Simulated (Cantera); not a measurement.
Feed: 1 mol Ti, 0.26 mol N2, 5.1 mol H2, held at 0.350 bar.

Equilibrium computed with Cantera from the NASA thermochemical tables; the gas is ideal and each condensed phase is pure. Candidate condensed phases: Ti, TiN; 10 gas species. Mutual solubility and eutectic melting of coexisting phases are not modelled. TiN: taken at fixed stoichiometry. Condensed phases not in the tables: Ti2N, N, O or C dissolved in the metal. Equilibrium is a limit: real reactors are often held back by kinetics, nucleation or transport. All values below are at 1525 °C.

Base state: H2 0.999, H 0.000595 (mole fractions); condensed: Ti(β) + TiN(s).

Problem. What changes in the equilibrium state with this change: pressure from 0.350 bar to 10.0 mbar?

Solution. 
```json
[
 {"species": "H2", "before": "0.999", "after": "0.996"},
 {"species": "H", "before": "0.000595", "after": "0.00351"},
 {"species": "Ti", "before": "1.35e-6", "after": "4.73e-5"},
 {"species": "Ti(β), mol", "before": "0.480", "after": "0.480"},
 {"species": "TiN(s), mol", "before": "0.520", "after": "0.520"}
]
```
